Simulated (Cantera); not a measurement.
Feed: 1 mol CHF3, 16 mol H2, held at 1523.15 K and 0.640 bar.

Equilibrium computed with Cantera from the NASA thermochemical tables; the gas is ideal and each condensed phase is pure. Rates play no part.

| species | before | after |
|---|---|---|
| H2 | 0.832 | 0.833 |
| HF | 0.167 | 0.167 |
| H | 2.64e-5 | 0.000835 |
| CH4 | 0.00102 | 1.02e-6 |
| C(graphite), mol | 0.981 | 1.000 |
Gas species are given as mole fractions.

Task: Name the change that produced these shifts.
A. pressure from 0.640 bar to 0.000640 bar
B. temperature from 1523.15 K to 1123.15 K
C. temperature from 1523.15 K to 2073.15 K
D. temperature from 1523.15 K to 2898 K

Result: A, pressure from 0.640 bar to 0.000640 bar
